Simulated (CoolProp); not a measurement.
A single-stage vapour-compression cycle with the fluid: evaporating at 246.15 K (dew point), condensing at 297.15 K (bubble point), superheat 2 K, subcooling 0 K, compressor efficiency 0.9, no pressure losses. The same conditions are run with several fluids, on thermodynamics alone (safety and materials aside).

Model: reference Helmholtz-energy equation of state of each fluid (R1336mzz(E): Akasaka 2023; R507A: Lemmon 2003; isobutene: Lemmon 2005; 1-butene: Lemmon 2005; R1224YDZ: Akasaka 2023; propane: Lemmon 2009), in CoolProp. Blends and air are pseudo-pure fits.

```
fluid        cooling COP  pressure ratio  discharge temperature (K)  refrigerating effect (kJ/kg)  volumetric capacity (kJ/m³)
-----------  -----------  --------------  -------------------------  ----------------------------  ---------------------------
R1336mzz(E)         3.32            9.77                      297.1                           110                          170
R507A               3.14            5.20                 (withheld)                           115                         1440
isobutene           3.57            6.87                      309.3                    (withheld)                          357
1-butene      (withheld)            6.90                      311.9                           302                          351
R1224YDZ      (withheld)            9.91                      305.2                           134                   (withheld)
propane             3.40            4.92                      312.6                           285                         1220
```

Question: What belongs in the gaps?

Answer: 
- R507A, discharge temperature (K): 308.7
- isobutene, refrigerating effect (kJ/kg): 298
- 1-butene, cooling COP: 3.59
- R1224YDZ, cooling COP: 3.53
- R1224YDZ, volumetric capacity (kJ/m³): 140

The compression ends wet for: R1336mzz(E).
